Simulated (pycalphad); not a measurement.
An equivalent pycalphad script:

```python
from pycalphad import Database, equilibrium, calculate, variables as v
import numpy as np
db = Database('COST507.tdb')
comps = ['B', 'N', 'VA']
phases = ['BETA_RHOMBO_B', 'BN_HP4', 'GAS', 'LIQUID']
eq = equilibrium(db, comps, phases, {v.X('N'): 0.0628, v.T: np.arange(3700, 499, -75), v.P: 101325, v.N: 1}, output=['HM', 'SM'])
```

All values are pycalphad results on the COST 507 light-alloy database (1999) (1 atm), not direct measurements. The data set is of 1999 and partly superseded. Amounts are mole fractions of atoms. Diffusion is slow at the low end, where real alloys seldom reach equilibrium.

Results at three of the temperatures:

```
T = 2725.00 K, P = 101325 Pa, N = 1 mol of atoms
G = -114042 J/mol, H = 109826 J/mol, S = 82.15 J/(mol K)  (SER reference)
chemical potentials (J/mol): B -100417, N -317370
phase             fraction       x(B)       x(N)
LIQUID              0.9373     0.9999   9.48e-05
GAS                 0.0627   0.000187     0.9998
```

```
T = 1750.00 K, P = 101325 Pa, N = 1 mol of atoms
G = -57634 J/mol, H = 18195 J/mol, S = 43.33 J/(mol K)  (SER reference)
chemical potentials (J/mol): B -42496, N -283546
phase             fraction       x(B)       x(N)
BETA_RHOMBO_B       0.8744     1.0000       none
BN_HP4              0.1256     0.5000     0.5000
```

```
T = 1675.00 K, P = 101325 Pa, N = 1 mol of atoms
G = -54430 J/mol, H = 16102 J/mol, S = 42.11 J/(mol K)  (SER reference)
chemical potentials (J/mol): B -39238, N -281151
phase             fraction       x(B)       x(N)
BETA_RHOMBO_B       0.8744     1.0000       none
BN_HP4              0.1256     0.5000     0.5000
```

Changes of the phase set, refined by bisection:

```
T (°C)     phases above      phases below
------  ---------------  ----------------
2396.7     gas + liquid   BN_HP4 + liquid
2074.8  BN_HP4 + liquid  β-boron + BN_HP4
```

Database names, with the compositions (at.%) that they take in these runs: BN_HP4: B 50 N 50. BETA_RHOMBO_B is β-boron. An entry "none" or "no" means that the model of the phase leaves that element out.
